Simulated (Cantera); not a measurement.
Charge: 1 mol Si(CH₃)₄, 2.1 mol CH₄, a varied amount of H₂, held at 1.00 bar.

These are equilibrium values from Cantera (NASA tables, ideal gas, pure condensed phases), not measurements of a reactor. Candidate condensed phases: C, C₆H₆, C₇H₈, C₈H₁₈, Si, SiC; 87 gas species. Equilibrium is a limit: real reactors are often held back by kinetics, nucleation or transport.

What condenses at these points (T in K, n(H₂) in mol): (1475, 41); (2075, 1900); (1375, 4.6); (1175, 370); (1475, 72)?


```tsv
T (K)	n(H₂) in mol	condensed phases	Si condensed (%)
1475	41	C + SiC	100.0
2075	1900	SiC	95.3
1375	4.6	C + SiC	100.0
1175	370	SiC	100.0
1475	72	C + SiC	100.0
```
